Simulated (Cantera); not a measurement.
**Dilute partial oxidation**

An isothermal, constant-pressure homogeneous reactor starts with 0.503 % C₂H₆, 0.829 % O₂, 98.7 % N₂, equivalence ratio 2.1, at 1150 K and 10500 Torr.

Model: GRI-Mech 3.0 (53 species, 325 reactions), integrated in Cantera. The pressure lies above the range GRI-Mech 3.0 was tuned for (to about 10 atm).

```
t (s)       x C₂H₆      x O₂     x N₂O      x CO      x NO    x C₂H₂     x CH₄
--------  --------  --------  --------  --------  --------  --------  --------
2.00e-6    0.00503   0.00829    <1e-12    <1e-12    <1e-12    <1e-12  7.04e-11
5.79e-6    0.00503   0.00829    <1e-12    <1e-12    <1e-12    <1e-12  5.82e-10
1.68e-5    0.00503   0.00829    <1e-12    <1e-12    <1e-12    <1e-12   4.69e-9
4.85e-5    0.00503   0.00829    <1e-12    <1e-12    <1e-12    <1e-12   3.53e-8
0.000140   0.00503   0.00829  1.01e-12  2.01e-11    <1e-12    <1e-12   2.20e-7
0.000406   0.00503   0.00829  1.55e-11  8.11e-10    <1e-12  1.05e-11   8.67e-7
0.00118    0.00501   0.00828  1.68e-10   3.50e-8    <1e-12  3.69e-10   2.02e-6
0.00340    0.00471   0.00817   1.67e-9   2.82e-6    <1e-12   1.01e-7   3.83e-6
0.00985   0.000102   0.00147   2.29e-8   0.00510  2.06e-10   9.26e-5  0.000404
0.0285     3.92e-5  0.000256   2.82e-8   0.00638  1.39e-10  0.000132  0.000643
0.0825     2.06e-5   5.38e-5   2.70e-8   0.00659  9.41e-11  0.000187  0.000751
0.239      1.26e-5   1.21e-5   2.25e-8   0.00663  8.18e-11  0.000240  0.000795
0.691      9.09e-6   2.28e-6   1.41e-8   0.00663  7.64e-11  0.000287  0.000813
2.00       7.41e-6   1.53e-7   4.02e-9   0.00661  5.88e-11  0.000331  0.000824
```
x: mole fraction; the columns are a selection and need not sum to one.

Equilibrium at this temperature and pressure: C₂H₆ <1e-12, O₂ <1e-12, N₂O <1e-12, CO 0.00757, NO <1e-12, C₂H₂ <1e-12, CH₄ 5.00e-7 (gas phase only).
